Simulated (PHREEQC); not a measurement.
0.015 mol of Pyrite (FeS2) reacts with 1 kg of water at 25 °C by the database's rate law, with log area 0.4 (m² per mol), exponents 0.67, 0.5 (O2) and -0.11 (H+). Oxygen is held at 0.21 atm. The system is closed to CO2. Precipitation was switched off in this run.

Computed with PHREEQC (ion-association model, phreeqc.dat).

Predict pH, dissolved Fe (mol/kgw), dissolved S (mol/kgw) at time (s) = 2260, 14300, 226000.


| time (s) | pH | dissolved Fe (mol/kgw) | dissolved S (mol/kgw) |
|---|---|---|---|
| 2260 | 6.67 | 4.98e-8 | 9.97e-8 |
| 14300 | 6.05 | 2.83e-7 | 5.65e-7 |
| 226000 | 4.98 | 3.50e-6 | 7.00e-6 |

Along this series the solution becomes supersaturated in solids that the run did not let form, among them Hematite.
